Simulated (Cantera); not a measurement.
An adiabatic, constant-volume homogeneous reactor starts with 11.0 % CO, 15.4 % H2, 0.341 % CH4, 14.4 % O2, 54.3 % N2, 4.61 % H2O, equivalence ratio 0.96, at 1123 K and 6.70 bar.

Computed with Cantera and GRI-Mech 3.0 (53 species, 325 reactions).

Task: Predict: time of steepest temperature rise; temperature at 2.00 s; equilibrium temperature; x(CO) at 2.00 s; x(H2) at 2.00 s; x(O2) at 2.00 s; x(CH2O) at 2.00 s; x(H2O2) at 2.00 s.

Result: 
- time of steepest temperature rise: 0.349 ms
- temperature at 2.00 s: 2925 K
- equilibrium temperature: 2925 K
- x(CO) at 2.00 s: 0.0388 (gas-phase equilibrium 0.0388)
- x(H2) at 2.00 s: 0.0127 (gas-phase equilibrium 0.0127)
- x(O2) at 2.00 s: 0.0204 (gas-phase equilibrium 0.0204)
- x(CH2O) at 2.00 s: 3.12e-9 (gas-phase equilibrium 3.12e-9)
- x(H2O2) at 2.00 s: 1.80e-6 (gas-phase equilibrium 1.80e-6)
